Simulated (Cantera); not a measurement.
An adiabatic, constant-pressure homogeneous reactor starts with C2H4 : O2 : N2 = 1 : 4 : 15 (molar parts), at 1623 K and 1000000 Pa. Integrator tolerance rtol = 1e-08.

Cantera simulation using GRI-Mech 3.0 (53 species, 325 reactions); the numbers are that mechanism's predictions, not measurements. GRI-Mech 3.0 was tuned for natural gas; its chemistry of ethylene as a main component is partial and can be far from experiment.

**Question.** What does this change do: pressure from 1000000 Pa to 84000 Pa?

**Answer.** 
```tsv
quantity	before	after
time of steepest temperature rise	3.25 µs	27.9 µs
temperature at 0.800 s	2903 K	2741 K
equilibrium temperature	2903 K	2741 K
x(C2H4) at 0.800 s	<1e-12 (gas-phase equilibrium <1e-12)	<1e-12 (gas-phase equilibrium <1e-12)
x(O2) at 0.800 s	0.0474 (gas-phase equilibrium 0.0474)	0.0522 (gas-phase equilibrium 0.0522)
x(CH3) at 0.800 s	<1e-12 (gas-phase equilibrium <1e-12)	<1e-12 (gas-phase equilibrium <1e-12)
x(CH2O) at 0.800 s	3.94e-10 (gas-phase equilibrium 3.94e-10)	7.58e-11 (gas-phase equilibrium 7.58e-11)
x(H) at 0.800 s	0.00233 (gas-phase equilibrium 0.00233)	0.00584 (gas-phase equilibrium 0.00584)
x(CH2CO) at 0.800 s	<1e-12 (gas-phase equilibrium <1e-12)	<1e-12 (gas-phase equilibrium <1e-12)
```

**Question.** What does this change do: constant volume in place of constant pressure?

**Answer.** 
```tsv
quantity	before	after
time of steepest temperature rise	3.25 µs	3.02 µs
temperature at 0.800 s	2903 K	3103 K
equilibrium temperature	2903 K	3103 K
x(C2H4) at 0.800 s	<1e-12 (gas-phase equilibrium <1e-12)	<1e-12 (gas-phase equilibrium <1e-12)
x(O2) at 0.800 s	0.0474 (gas-phase equilibrium 0.0474)	0.0471 (gas-phase equilibrium 0.0471)
x(CH3) at 0.800 s	<1e-12 (gas-phase equilibrium <1e-12)	<1e-12 (gas-phase equilibrium <1e-12)
x(CH2O) at 0.800 s	3.94e-10 (gas-phase equilibrium 3.94e-10)	1.36e-9 (gas-phase equilibrium 1.36e-9)
x(H) at 0.800 s	0.00233 (gas-phase equilibrium 0.00233)	0.00353 (gas-phase equilibrium 0.00353)
x(CH2CO) at 0.800 s	<1e-12 (gas-phase equilibrium <1e-12)	<1e-12 (gas-phase equilibrium <1e-12)
```
Above 3000 K some thermodynamic fits are extrapolated.

**Question.** What does this change do: initial temperature 1623 to 1700 K?

**Answer.** 
| quantity | before | after |
|---|---|---|
| time of steepest temperature rise | 3.25 µs | 2.36 µs |
| temperature at 0.800 s | 2903 K | 2940 K |
| equilibrium temperature | 2903 K | 2940 K |
| x(C2H4) at 0.800 s | <1e-12 (gas-phase equilibrium <1e-12) | <1e-12 (gas-phase equilibrium <1e-12) |
| x(O2) at 0.800 s | 0.0474 (gas-phase equilibrium 0.0474) | 0.0477 (gas-phase equilibrium 0.0477) |
| x(CH3) at 0.800 s | <1e-12 (gas-phase equilibrium <1e-12) | <1e-12 (gas-phase equilibrium <1e-12) |
| x(CH2O) at 0.800 s | 3.94e-10 (gas-phase equilibrium 3.94e-10) | 4.85e-10 (gas-phase equilibrium 4.85e-10) |
| x(H) at 0.800 s | 0.00233 (gas-phase equilibrium 0.00233) | 0.00277 (gas-phase equilibrium 0.00277) |
| x(CH2CO) at 0.800 s | <1e-12 (gas-phase equilibrium <1e-12) | <1e-12 (gas-phase equilibrium <1e-12) |
